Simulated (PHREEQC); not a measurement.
A solution holds 0.0043 mol/kgw NiSO4, 0.0004 mol/kgw MgSO4 and 0.003 mol/kgw NaH2PO4, at 25 °C. Closed to the air; pH follows from the charge balance.

Model: ion-association model, wateq4f.dat, run in PHREEQC.

Problem. Give the saturation index SI = log(IAP/K) of Ni(OH)2 (Ni(OH)2), Ni3(PO4)2 (Ni3(PO4)2), Epsomite (MgSO4:7H2O), Morenosite (NiSO4:7H2O), before anything precipitates. Which could form?

Solution. Ni(OH)2 -3.72; Ni3(PO4)2 -1.51; Epsomite -4.27; Morenosite -2.99. All of them are undersaturated. (pH 4.89.)

H3PO4, which wateq4f.dat lacks, is added to it with the constant of phreeqc.dat. The database has no phosphate complexes of Ni.

A positive SI says that a solid can form, not how fast.
